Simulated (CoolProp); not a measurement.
The fluid at 293.15 K and 0.0692 MPa expands adiabatically to 0.00747 MPa with isentropic efficiency 0.7. The same conditions are run with several fluids, on thermodynamics alone (safety and materials aside).

The numbers come from the reference Helmholtz-energy equation of state of each fluid (R1234yf: Lemmon 2022; CHF3 (R23): Penoncello 2003; isobutane: Bücker 2006; C3F8 (R218): Lemmon 2006) in CoolProp.

### Question
Rank R1234yf, CHF3 (R23), isobutane, C3F8 (R218) by work (kJ/kg), highest first.

### Answer
isobutane (58.4), CHF3 (R23) (44.6), R1234yf (30.0), C3F8 (R218) (18.8)

```csv
fluid,final temperature (K),final density (kg/m³)
R1234yf,256.5,0.401
CHF3 (R23),226.0,0.279
isobutane,254.1,0.206
C3F8 (R218),267.6,0.633
```
